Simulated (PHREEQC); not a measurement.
1.4 g of hydrous ferric oxide (600 m²/g; 0.2 weak and 0.005 strong sites per Fe, Dzombak-Morel constants, diffuse double layer) in 1 kg of water with 0.3 mol/kgw of an inert sodium salt and 3.4e-05 mol MgCl2 and 1.5e-05 mol CdCl2, at 25 °C; the pH is set by adding NaOH or the inert anion's acid. O2 is buffered at 0.21 atm. No CO2 enters from the air. No solid was allowed to form.

Base run: PHREEQC, ion-association model, wateq4f.dat. Each further column changes one thing. The table gives Cd sorbed (%).

```
pH     base  no electrostatic term (-no_edl)  background salt from 0.3 to 0.03 mol/kgw  oxide from 1.4 to 7 g/kgw  0.00044 mol/kgw ZnSO4 added
----  -----  -------------------------------  ----------------------------------------  -------------------------  ---------------------------
3       0.0                              0.0                                       0.0                        0.0                          0.0
3.75    0.0                              0.0                                       0.0                        0.1                          0.0
4.88    1.5                              2.0                                       1.7                        7.1                          1.3
5.62   23.8                             35.7                                      24.2                       61.6                          5.8
6.38   85.2                             93.7                                      86.0                       97.1                         18.4
7.12   99.1                             99.7                                      99.3                       99.8                         69.7
8.25  100.0                            100.0                                     100.0                      100.0                         99.3
9     100.0                            100.0                                     100.0                      100.0                        100.0
```

The oxide is taken as insoluble; below pH 4 it would dissolve.
